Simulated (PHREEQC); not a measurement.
Solution A (0.034 mol KH2PO4 and 3.9e-05 mol Na2CO3 per kg of water) is mixed with solution B (21 mmol/kgw HCl and 37 mmol/kgw Na2SO4) at 20 °C; shares are by mass of water, 1 kg in all. Oxygen is held at 0.21 atm. The system is closed to CO2. The run lets Halite, Mirabilite, Nahcolite, Natron precipitate or redissolve, and no other solid.

All values are PHREEQC results (ion-association model, wateq4f.dat), not measurements.

### Question
Predict pH, H2PO4- (mol/kgw), CO2 (mol/kgw), SO4-2 (mol/kgw) at share of solution B = 0.6, 0.8, 0.9.

### Answer
```csv
share of solution B,pH,H2PO4- (mol/kgw),CO2 (mol/kgw),SO4-2 (mol/kgw)
0.6,2.37,0.00930,1.56e-5,0.0170
0.8,2.18,0.00397,7.80e-6,0.0211
0.9,2.10,0.00183,3.90e-6,0.0228
```

H3PO4, which wateq4f.dat lacks, is added to it with the constant of phreeqc.dat.
